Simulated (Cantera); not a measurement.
CCl₄ + HCl + H₂ (fluorocarbon and chlorocarbon gases)

Input: 1 mol CCl₄, 1.3 mol HCl, 0.94 mol H₂, held at 0.00150 bar.

These are equilibrium values from Cantera (NASA tables, ideal gas, pure condensed phases), not measurements of a reactor. Candidate condensed phases: C, C₆H₆, C₇H₈, C₈H₁₈; 91 gas species. Kinetics and transport are ignored.

From 1125 °C to 2025 °C the condensed part is C(graphite). The main C-bearing gas is C₂Cl₂ at 1125 °C and C₂H₂ (acetylene) at 2025 °C.

| T (°C) | log p HCl | log p Cl | log p Cl₂ | log p H | log p H₂ | n C(graphite) |
|---|---|---|---|---|---|---|
| 1125 | -3.00 | -3.46 | -3.81 | -10.28 | -9.91 | 1.000 |
| 1225 | -3.03 | -3.31 | -4.15 | -9.34 | -9.14 | 1.000 |
| 1325 | -3.04 | -3.25 | -4.58 | -8.43 | -8.32 | 1.000 |
| 1425 | -3.04 | -3.23 | -5.02 | -7.60 | -7.52 | 1.000 |
| 1525 | -3.05 | -3.23 | -5.44 | -6.84 | -6.78 | 1.000 |
| 1625 | -3.05 | -3.22 | -5.82 | -6.16 | -6.11 | 1.000 |
| 1725 | -3.05 | -3.22 | -6.17 | -5.55 | -5.51 | 1.000 |
| 1825 | -3.07 | -3.21 | -6.46 | -5.02 | -5.01 | 1.000 |
| 1925 | -3.10 | -3.18 | -6.70 | -4.56 | -4.62 | 0.999 |
| 2025 | -3.17 | -3.15 | -6.90 | -4.20 | -4.36 | 0.998 |
log p: log10 of the partial pressure in bar; n: condensed amount in mol.
